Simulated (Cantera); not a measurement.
A Cantera script and what it prints.

```python
import numpy as np
import cantera as ct

gas_names = """
    AL ALCL ALCL2 ALCL3 ALN ALO ALOCL ALO2 AL2 AL2CL6 AL2O AL2O2 CL CLO CL2 N NO NO2 NO3 N2 N2O O O2 O3
""".split()
cond_names = """
    AL(cr) AL(L) ALCL3(s) ALCL3(L) ALN(s) AL2O3(a) AL2O3(L)
""".split()


# ... load() reads the species with a 1 bar reference pressure and builds the phases ...
atoms = {
    'AlN': {'AL': 1, 'N': 1},
    'Cl2': {'CL': 2},
    'O2': {'O': 2},
}
top_T = {'ALN(s)': 2750}  # K; cautious upper limits of use, not melting points


# ... equilibrate(T, P, feed) seeds the gas with the atoms and calls Mixture.equilibrate('TP', solver="vcs", rtol=1e-11, max_steps=5000) ...
results = []
P = 13332.2  # Pa
for T in [773, 873, 973, 1073, 1173, 1273, 1373, 1473, 1573, 1673, 1773, 1873, 1973, 2073]:
    for m in [0.21, 0.4, 0.6, 0.79, 0.98, 1.2, 1.4, 1.6, 1.7, 1.9, 2.1]:
        feed = {'AlN': 1, 'Cl2': 20, 'O2': m}  # mol
        mix = equilibrate(T, P, feed)
        results.append((T, P, feed, dict(zip(mix.species_names, mix.species_moles))))

for T, P, feed, n in results:
    print(f"{T:7g} {feed['O2']:10.4g}  " + (" + ".join(c for c in cond_names if n.get(c, 0) > 1e-12) or "gas only"))
```

Output:

```
    773       0.21  AL2O3(a)
    773        0.4  AL2O3(a)
    773        0.6  AL2O3(a)
    773       0.79  AL2O3(a)
    773       0.98  AL2O3(a)
    773        1.2  AL2O3(a)
    773        1.4  AL2O3(a)
    773        1.6  AL2O3(a)
    773        1.7  AL2O3(a)
    773        1.9  AL2O3(a)
    773        2.1  AL2O3(a)
    873       0.21  AL2O3(a)
    873        0.4  AL2O3(a)
    873        0.6  AL2O3(a)
    873       0.79  AL2O3(a)
    873       0.98  AL2O3(a)
    873        1.2  AL2O3(a)
    873        1.4  AL2O3(a)
    873        1.6  AL2O3(a)
    873        1.7  AL2O3(a)
    873        1.9  AL2O3(a)
    873        2.1  AL2O3(a)
    973       0.21  AL2O3(a)
    973        0.4  AL2O3(a)
    973        0.6  AL2O3(a)
    973       0.79  AL2O3(a)
    973       0.98  AL2O3(a)
    973        1.2  AL2O3(a)
    973        1.4  AL2O3(a)
    973        1.6  AL2O3(a)
    973        1.7  AL2O3(a)
    973        1.9  AL2O3(a)
    973        2.1  AL2O3(a)
   1073       0.21  AL2O3(a)
   1073        0.4  AL2O3(a)
   1073        0.6  AL2O3(a)
   1073       0.79  AL2O3(a)
   1073       0.98  AL2O3(a)
   1073        1.2  AL2O3(a)
   1073        1.4  AL2O3(a)
   1073        1.6  AL2O3(a)
   1073        1.7  AL2O3(a)
   1073        1.9  AL2O3(a)
   1073        2.1  AL2O3(a)
   1173       0.21  AL2O3(a)
   1173        0.4  AL2O3(a)
   1173        0.6  AL2O3(a)
   1173       0.79  AL2O3(a)
   1173       0.98  AL2O3(a)
   1173        1.2  AL2O3(a)
   1173        1.4  AL2O3(a)
   1173        1.6  AL2O3(a)
   1173        1.7  AL2O3(a)
   1173        1.9  AL2O3(a)
   1173        2.1  AL2O3(a)
   1273       0.21  AL2O3(a)
   1273        0.4  AL2O3(a)
   1273        0.6  AL2O3(a)
   1273       0.79  AL2O3(a)
   1273       0.98  AL2O3(a)
   1273        1.2  AL2O3(a)
   1273        1.4  AL2O3(a)
   1273        1.6  AL2O3(a)
   1273        1.7  AL2O3(a)
   1273        1.9  AL2O3(a)
   1273        2.1  AL2O3(a)
   1373       0.21  AL2O3(a)
   1373        0.4  AL2O3(a)
   1373        0.6  AL2O3(a)
   1373       0.79  AL2O3(a)
   1373       0.98  AL2O3(a)
   1373        1.2  AL2O3(a)
   1373        1.4  AL2O3(a)
   1373        1.6  AL2O3(a)
   1373        1.7  AL2O3(a)
   1373        1.9  AL2O3(a)
   1373        2.1  AL2O3(a)
   1473       0.21  AL2O3(a)
   1473        0.4  AL2O3(a)
   1473        0.6  AL2O3(a)
   1473       0.79  AL2O3(a)
   1473       0.98  AL2O3(a)
   1473        1.2  AL2O3(a)
   1473        1.4  AL2O3(a)
   1473        1.6  AL2O3(a)
   1473        1.7  AL2O3(a)
   1473        1.9  AL2O3(a)
   1473        2.1  AL2O3(a)
   1573       0.21  AL2O3(a)
   1573        0.4  AL2O3(a)
   1573        0.6  AL2O3(a)
   1573       0.79  AL2O3(a)
   1573       0.98  AL2O3(a)
   1573        1.2  AL2O3(a)
   1573        1.4  AL2O3(a)
   1573        1.6  AL2O3(a)
   1573        1.7  AL2O3(a)
   1573        1.9  AL2O3(a)
   1573        2.1  AL2O3(a)
   1673       0.21  gas only
   1673        0.4  gas only
   1673        0.6  AL2O3(a)
   1673       0.79  AL2O3(a)
   1673       0.98  AL2O3(a)
   1673        1.2  AL2O3(a)
   1673        1.4  AL2O3(a)
   1673        1.6  AL2O3(a)
   1673        1.7  AL2O3(a)
   1673        1.9  AL2O3(a)
   1673        2.1  AL2O3(a)
   1773       0.21  gas only
   1773        0.4  gas only
   1773        0.6  gas only
   1773       0.79  gas only
   1773       0.98  gas only
   1773        1.2  gas only
   1773        1.4  AL2O3(a)
   1773        1.6  AL2O3(a)
   1773        1.7  AL2O3(a)
   1773        1.9  AL2O3(a)
   1773        2.1  AL2O3(a)
   1873       0.21  gas only
   1873        0.4  gas only
   1873        0.6  gas only
   1873       0.79  gas only
   1873       0.98  gas only
   1873        1.2  gas only
   1873        1.4  gas only
   1873        1.6  gas only
   1873        1.7  gas only
   1873        1.9  gas only
   1873        2.1  gas only
   1973       0.21  gas only
   1973        0.4  gas only
   1973        0.6  gas only
   1973       0.79  gas only
   1973       0.98  gas only
   1973        1.2  gas only
   1973        1.4  gas only
   1973        1.6  gas only
   1973        1.7  gas only
   1973        1.9  gas only
   1973        2.1  gas only
   2073       0.21  gas only
   2073        0.4  gas only
   2073        0.6  gas only
   2073       0.79  gas only
   2073       0.98  gas only
   2073        1.2  gas only
   2073        1.4  gas only
   2073        1.6  gas only
   2073        1.7  gas only
   2073        1.9  gas only
   2073        2.1  gas only
```

Cantera equilibrium calculation (NASA polynomials, part measured and part estimated; ideal gas, pure solids and liquids). The tables' values for AlCl2 are old estimates. Condensed phases not in the tables: AlOCl.
